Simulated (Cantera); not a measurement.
A Cantera script and what it prints.

```python
import numpy as np
import cantera as ct

gas_names = """
    H2O TiO H2O2 O O3
""".split()
cond_names = """
    Ti2O3(a) Ti2O3(b) Ti2O3(L) TiO(a) TiO(b) TiO(L) Ti4O7(s) Ti4O7(L)
""".split()


# ... load() reads the species with a 1 bar reference pressure and builds the phases ...
species = {s.name: s for s in load("nasa_gas.yaml", gas_names) + load("nasa_condensed.yaml", cond_names)}
# Each term lists the table entries of one substance; the one whose range holds T is used.
reactions = {
    'Ti2O3 + H2O(g) = 2 TiO(g) + H2O2(g)':
        [(-1, ['Ti2O3(a)', 'Ti2O3(b)', 'Ti2O3(L)']), (-1, ['H2O']), (2, ['TiO']), (1, ['H2O2'])],
    '3 O(g) + 4 TiO = Ti4O7':
        [(-3, ['O']), (-4, ['TiO(a)', 'TiO(b)', 'TiO(L)']), (1, ['Ti4O7(s)', 'Ti4O7(L)'])],
    '6 Ti2O3 + O3(g) = 3 Ti4O7':
        [(-6, ['Ti2O3(a)', 'Ti2O3(b)', 'Ti2O3(L)']), (-1, ['O3']), (3, ['Ti4O7(s)', 'Ti4O7(L)'])],
}


def pick(names, T):
    return next(species[n] for n in names if species[n].thermo.min_temp <= T <= species[n].thermo.max_temp)


results = []
for label, terms in reactions.items():
    print(label)
    print("     T/K   dH/kJ  dS/(J/K)   dG/kJ   log10 K")
    for T in [300, 1325, 1525, 1725, 1925, 2125, 2325, 2525, 2725, 2925]:
        used = [(nu, pick(names, T)) for nu, names in terms]
        dH = sum(nu * s.thermo.h(T) for nu, s in used) / 1e6
        dS = sum(nu * s.thermo.s(T) for nu, s in used) / 1e3
        dG = dH - T * dS / 1e3
        logK = -dG * 1e6 / (ct.gas_constant * T * np.log(10))
        results.append((label, T, dH, dS, dG, logK, [s.name for _, s in used]))
        print(f"{T:8g} {dH:8.1f} {dS:8.1f} {dG:8.1f} {logK:8.2f}")
```

Output:

```
Ti2O3 + H2O(g) = 2 TiO(g) + H2O2(g)
     T/K   dH/kJ  dS/(J/K)   dG/kJ   log10 K
     300   1735.1    435.0   1604.6  -279.38
    1325   1686.0    366.8   1200.0   -47.31
    1525   1675.6    359.5   1127.4   -38.61
    1725   1665.1    353.0   1056.1   -31.98
    1925   1654.5    347.2    986.1   -26.76
    2125   1539.1    292.4    917.7   -22.56
    2325   1527.7    287.3    859.8   -19.32
    2525   1516.5    282.7    802.8   -16.61
    2725   1505.3    278.4    746.7   -14.31
    2925   1494.3    274.5    691.4   -12.35
3 O(g) + 4 TiO = Ti4O7
     T/K   dH/kJ  dS/(J/K)   dG/kJ   log10 K
     300  -1981.4   -423.7  -1854.4   322.87
    1325  -2001.9   -441.5  -1417.0    55.86
    1525  -2006.7   -444.8  -1328.4    45.50
    1725  -2013.4   -448.9  -1239.0    37.52
    1925  -2022.2   -453.7  -1148.8    31.17
    2125  -1961.2   -419.5  -1069.8    26.30
    2325  -1953.6   -416.0   -986.3    22.16
    2525  -1946.0   -412.9   -903.4    18.69
    2725  -1938.4   -410.0   -821.1    15.74
    2925  -1930.9   -407.4   -739.4    13.20
6 Ti2O3 + O3(g) = 3 Ti4O7
     T/K   dH/kJ  dS/(J/K)   dG/kJ   log10 K
     300  -1230.6   -107.9  -1198.2   208.63
    1325  -1285.3   -186.9  -1037.7    40.91
    1525  -1293.1   -192.4   -999.7    34.24
    1725  -1300.6   -197.0   -960.8    29.09
    1925  -1307.9   -201.0   -921.0    24.99
    2125  -1238.9   -140.9   -939.4    23.09
    2325  -1221.1   -132.9   -912.0    20.49
    2525  -1204.2   -125.9   -886.2    18.33
    2725  -1188.1   -119.8   -861.6    16.52
    2925  -1172.8   -114.4   -838.2    14.97
```

Cantera with NASA thermochemical tables; ideal gases at 1 bar, condensed phases pure. TiO: taken at fixed stoichiometry. Condensed species are held in their standard states even where they would react or evaporate.
